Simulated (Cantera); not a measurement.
## Dilute partial oxidation

An isothermal, constant-pressure homogeneous reactor starts with 1.15 % C2H4, 2.97 % O2, 95.9 % N2, at 1150 K and 7500 Torr.

Detailed kinetics in Cantera: GRI-Mech 3.0 (53 species, 325 reactions). GRI-Mech 3.0 was tuned for natural gas; its chemistry of ethylene as a main component is partial and can be far from experiment. The temperature is held fixed by assumption; the heat of reaction is taken as removed at once.

```json
[
 {"t (s)": "7.00e-5", "x C2H4": "0.0115", "x O2": "0.0297", "x NO": "<1e-12", "x CH2O": "1.24e-12", "x HCO": "<1e-12"},
 {"t (s)": "0.000197", "x C2H4": "0.0115", "x O2": "0.0297", "x NO": "<1e-12", "x CH2O": "4.79e-12", "x HCO": "<1e-12"},
 {"t (s)": "0.000552", "x C2H4": "0.0115", "x O2": "0.0297", "x NO": "<1e-12", "x CH2O": "2.33e-11", "x HCO": "<1e-12"},
 {"t (s)": "0.00155", "x C2H4": "0.0115", "x O2": "0.0297", "x NO": "<1e-12", "x CH2O": "1.77e-10", "x HCO": "<1e-12"},
 {"t (s)": "0.00435", "x C2H4": "0.0115", "x O2": "0.0297", "x NO": "<1e-12", "x CH2O": "8.02e-9", "x HCO": "<1e-12"},
 {"t (s)": "0.0122", "x C2H4": "0.000118", "x O2": "0.00526", "x NO": "8.54e-10", "x CH2O": "2.49e-5", "x HCO": "8.33e-9"},
 {"t (s)": "0.0343", "x C2H4": "3.38e-8", "x O2": "0.00147", "x NO": "2.59e-9", "x CH2O": "4.99e-7", "x HCO": "9.74e-10"},
 {"t (s)": "0.0965", "x C2H4": "5.25e-10", "x O2": "3.94e-5", "x NO": "5.35e-9", "x CH2O": "4.03e-9", "x HCO": "7.71e-10"},
 {"t (s)": "0.271", "x C2H4": "6.63e-10", "x O2": "8.50e-7", "x NO": "2.95e-9", "x CH2O": "2.55e-10", "x HCO": "1.04e-10"},
 {"t (s)": "0.761", "x C2H4": "6.56e-10", "x O2": "1.14e-7", "x NO": "1.58e-9", "x CH2O": "1.12e-10", "x HCO": "2.60e-11"},
 {"t (s)": "2.14", "x C2H4": "6.55e-10", "x O2": "1.72e-8", "x NO": "8.01e-10", "x CH2O": "9.17e-11", "x HCO": "9.65e-12"},
 {"t (s)": "6.00", "x C2H4": "6.67e-10", "x O2": "2.80e-9", "x NO": "3.75e-10", "x CH2O": "8.65e-11", "x HCO": "2.59e-12"}
]
```
x: mole fraction; the columns are a selection and need not sum to one.

Equilibrium at this temperature and pressure: C2H4 <1e-12, O2 <1e-12, NO 1.80e-12, CH2O 1.14e-10, HCO <1e-12 (gas phase only).
